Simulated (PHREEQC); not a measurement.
0.82 mol of Pyrite (FeS2) reacts with 1 kg of water holding 0.017 mol/kgw CO2 at 25 °C by the database's rate law, with log area 1.7 (m² per mol), exponents 0.67, 0.5 (O2) and -0.11 (H+). Oxygen alone is held at its pressure in air (log pO2 = -0.68). No CO2 enters from the air. The run lets Fe(OH)3(a) precipitate or redissolve, and no other solid.

The numbers come from PHREEQC with the ion-association model, phreeqc.dat.

| time (s) | pH | dissolved Fe (mol/kgw) | dissolved S (mol/kgw) |
|---|---|---|---|
| 37500 | 3.17 | 0.000387 | 0.000774 |
| 75000 | … | 0.000739 | 0.00148 |
| 112500 | … | 0.00108 | 0.00216 |
| 150000 | 2.81 | 0.00141 | 0.00282 |
| 187500 | 2.75 | 0.00174 | 0.00347 |
| 225000 | … | 0.00206 | 0.00411 |
| 262500 | … | 0.00237 | 0.00475 |
| 300000 | … | 0.00269 | 0.00537 |
| 337500 | … | 0.00300 | 0.00599 |
| 375000 | 2.55 | 0.00330 | 0.00661 |
| 412500 | … | 0.00361 | 0.00722 |
| 450000 | … | 0.00391 | 0.00783 |
| 487500 | 2.48 | 0.00421 | 0.00843 |
| 525000 | 2.45 | 0.00451 | 0.00902 |
| 562500 | 2.43 | 0.00481 | 0.00962 |
| 600000 | 2.41 | 0.00511 | 0.0102 |

### Question
Fill in the missing entries.

### Answer

- 75000, pH: 2.99
- 112500, pH: 2.89
- 225000, pH: 2.70
- 262500, pH: 2.66
- 300000, pH: 2.62
- 337500, pH: 2.58
- 412500, pH: 2.53
- 450000, pH: 2.50
